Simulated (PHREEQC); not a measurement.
Part of a PHREEQC output (ion-association model, wateq4f.dat) (species under 1e-09 mol/kgw left out):

```
Initial solution 1.

-----------------------------Solution composition------------------------------

	Elements           Molality       Moles

	Br                2.100e-02   2.100e-02
	C(4)              6.000e-02   6.000e-02
	Cl                3.900e-05   3.900e-05
	Li                2.104e-02   2.104e-02
	Na                6.000e-02   6.000e-02

----------------------------Description of solution----------------------------

                                       pH  =   8.064      Charge balance
                                       pe  =   4.000
                        Activity of water  =   0.997
                 Ionic strength (mol/kgw)  =   8.020e-02
                       Mass of water (kg)  =   1.000e+00
                 Total alkalinity (eq/kg)  =   6.000e-02
                       Total CO2 (mol/kg)  =   6.000e-02
                       Temperature (°C)  =  25.00
                  Electrical balance (eq)  =  -2.468e-12
 Percent error, 100*(Cat-|An|)/(Cat+|An|)  =  -0.00
                               Iterations  =   6
                                  Total H  = 1.110707e+02
                                  Total O  = 5.568534e+01

----------------------------Distribution of species----------------------------

                                               Log       Log       Log    mole V
   Species          Molality    Activity  Molality  Activity     Gamma  cm³/mol

   OH-             1.487e-06   1.157e-06    -5.828    -5.937    -0.109     (0)
   H+              1.034e-08   8.627e-09    -7.986    -8.064    -0.079      0.00
   H2O             5.551e+01   9.973e-01     1.744    -0.001     0.000     18.07
Br            2.100e-02
   Br-             2.100e-02   1.667e-02    -1.678    -1.778    -0.100     (0)
C(4)          6.000e-02
   HCO3-           5.708e-02   4.574e-02    -1.244    -1.340    -0.096     (0)
   NaHCO3          1.177e-03   1.199e-03    -2.929    -2.921     0.008     (0)
   CO2             8.734e-04   8.897e-04    -3.059    -3.051     0.008     (0)
   CO3-2           6.028e-04   2.487e-04    -3.220    -3.604    -0.385     (0)
   NaCO3-          2.692e-04   2.157e-04    -3.570    -3.666    -0.096     (0)
Cl            3.900e-05
   Cl-             3.900e-05   3.043e-05    -4.409    -4.517    -0.108     (0)
Li            2.104e-02
   Li+             2.104e-02   1.700e-02    -1.677    -1.770    -0.093     (0)
Na            6.000e-02
   Na+             5.855e-02   4.659e-02    -1.232    -1.332    -0.099     (0)
   NaHCO3          1.177e-03   1.199e-03    -2.929    -2.921     0.008     (0)
   NaCO3-          2.692e-04   2.157e-04    -3.570    -3.666    -0.096     (0)

------------------------------Saturation indices-------------------------------

  Phase               SI** log IAP   log K(298 K,   1 atm)

  CO2(g)           -1.58     -3.05   -1.47  CO2
  H2(g)           -24.13    -27.28   -3.15  H2
  H2O(g)           -1.51     -0.00    1.51  H2O
  Halite           -7.43     -5.85    1.58  NaCl
  Nahcolite        -2.12     -2.67   -0.55  NaHCO3
  Natron           -4.97     -6.28   -1.31  Na2CO3:10H2O
  O2(g)           -34.93    -37.83   -2.89  O2
  Thermonatrite    -6.39     -6.27    0.12  Na2CO3:H2O
  Trona            -8.15     -8.94   -0.80  NaHCO3:Na2CO3:2H2O

**For a gas, SI = log10(fugacity). Fugacity = pressure * phi / 1 atm.
  For ideal gases, phi = 1.
```

Task: What share of the Na does its main species hold, and what mean charge does dissolved Na carry?

Result: Na+ holds 98 % of the Na; over all its species the charge per Na is 0.97.

Precipitation was switched off in this run. Complexes and solids missing from the database can't appear. Rows of some solids may be left out of the saturation table. The pe isn't typed and stays at its default of 4, so the indices of metals, sulfur and redox gases mean little.
